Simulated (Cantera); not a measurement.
A Cantera script and what it prints.

```python
import numpy as np
import cantera as ct

gas_names = """
    AL ALH ALO ALOH ALO2 ALO2H AL2 AL2O AL2O2 H HALO HO2 H2 H2O H2O2 Mg MgH MgO MgOH MgO2H2 Mg2 O OH O2
    O3
""".split()
cond_names = """
    AL(cr) AL(L) AL2O3(a) AL2O3(L) H2O(s) H2O(L) Mg(cr) Mg(L) MgAL2O4(s) MgAL2O4(L) MgO(s) MgO(L)
    MgO2H2(s)
""".split()


# ... load() reads the species with a 1 bar reference pressure and builds the phases ...
atoms = {
    'Al2O3': {'AL': 2, 'O': 3},
    'MgO': {'Mg': 1, 'O': 1},
    'H2O': {'H': 2, 'O': 1},
}
top_T = {}  # K; cautious upper limits of use, not melting points


# ... equilibrate(T, P, feed) seeds the gas with the atoms and calls Mixture.equilibrate('TP', solver="vcs", rtol=1e-11, max_steps=5000) ...
results = []
feed = {'Al2O3': 1, 'MgO': 0.12, 'H2O': 0.27}  # mol
P = 18  # Pa
for T in [1900, 1925, 1950, 1975, 2000, 2025, 2050, 2075]:
    mix = equilibrate(T, P, feed)
    results.append((T, P, feed, dict(zip(mix.species_names, mix.species_moles))))
    x = sorted(zip(gas.X, gas.species_names), reverse=True)
    print(f"T = {T:g} K  P = {P:g} Pa  gas = {mix.phase_moles(0):.4g} mol")
    print("   x: " + "  ".join(f"{s} {v:.3e}" for v, s in x if v > 1e-06))
    print("   condensed (mol): " + ("  ".join(f"{mix.phase(i).name} {mix.phase_moles(i):.4g}"
          for i in range(1, mix.n_phases) if mix.phase_moles(i) > 1e-12) or "none"))
```

Output:

```
T = 1900 K  P = 18 Pa  gas = 0.2825 mol
   x: H2O 8.848e-01  H2 5.481e-02  O2 2.457e-02  OH 1.836e-02  H 1.385e-02  O 3.485e-03  Mg 7.169e-05  ALO2H 4.404e-06  MgOH 2.827e-06
   condensed (mol): AL2O3(a) 0.88  MgAL2O4(s) 0.12
T = 1925 K  P = 18 Pa  gas = 0.2848 mol
   x: H2O 8.663e-01  H2 6.197e-02  O2 2.784e-02  OH 2.143e-02  H 1.774e-02  O 4.576e-03  Mg 1.237e-04  ALO2H 6.463e-06  MgOH 4.274e-06  MgO 1.547e-06  MgO2H2 1.138e-06
   condensed (mol): AL2O3(a) 0.88  MgAL2O4(s) 0.12
T = 1950 K  P = 18 Pa  gas = 0.2876 mol
   x: H2O 8.454e-01  H2 6.966e-02  O2 3.138e-02  OH 2.485e-02  H 2.255e-02  O 5.960e-03  Mg 2.106e-04  ALO2H 9.370e-06  MgOH 6.381e-06  MgO 2.637e-06  MgO2H2 1.388e-06
   condensed (mol): AL2O3(a) 0.8801  MgAL2O4(s) 0.1199
T = 1975 K  P = 18 Pa  gas = 0.2909 mol
   x: H2O 8.218e-01  H2 7.781e-02  O2 3.519e-02  OH 2.863e-02  H 2.845e-02  O 7.703e-03  Mg 3.539e-04  ALO2H 1.342e-05  MgOH 9.408e-06  MgO 4.431e-06  MgO2H2 1.675e-06
   condensed (mol): AL2O3(a) 0.8801  MgAL2O4(s) 0.1199
T = 2000 K  P = 18 Pa  gas = 0.2947 mol
   x: H2O 7.955e-01  H2 8.635e-02  O2 3.925e-02  H 3.562e-02  OH 3.277e-02  O 9.880e-03  Mg 5.872e-04  ALO2H 1.901e-05  MgOH 1.370e-05  MgO 7.346e-06  MgO2H2 2.001e-06
   condensed (mol): AL2O3(a) 0.8802  MgAL2O4(s) 0.1198
T = 2025 K  P = 18 Pa  gas = 0.2993 mol
   x: H2O 7.662e-01  H2 9.517e-02  H 4.425e-02  O2 4.353e-02  OH 3.724e-02  O 1.258e-02  Mg 9.627e-04  ALO2H 2.660e-05  MgOH 1.971e-05  MgO 1.202e-05  MgO2H2 2.365e-06
   condensed (mol): AL2O3(a) 0.8803  MgAL2O4(s) 0.1197
T = 2050 K  P = 18 Pa  gas = 0.3047 mol
   x: H2O 7.337e-01  H2 1.041e-01  H 5.456e-02  O2 4.803e-02  OH 4.202e-02  O 1.589e-02  Mg 1.561e-03  ALO2H 3.678e-05  MgOH 2.802e-05  MgO 1.942e-05  MgO2H2 2.764e-06  ALO 1.124e-06  ALOH 1.113e-06
   condensed (mol): AL2O3(a) 0.8805  MgAL2O4(s) 0.1195
T = 2075 K  P = 18 Pa  gas = 0.3111 mol
   x: H2O 6.980e-01  H2 1.129e-01  H 6.672e-02  O2 5.268e-02  OH 4.706e-02  O 1.994e-02  Mg 2.503e-03  ALO2H 5.027e-05  MgOH 3.934e-05  MgO 3.100e-05  MgO2H2 3.191e-06  ALO 2.045e-06  ALOH 1.761e-06
   condensed (mol): AL2O3(a) 0.8808  MgAL2O4(s) 0.1192
```

Cantera equilibrium calculation (NASA polynomials, part measured and part estimated; ideal gas, pure solids and liquids). Mutual solubility and eutectic melting of coexisting phases are not modelled. Condensed phases not in the tables: alloys, solid solutions and most ternary compounds.
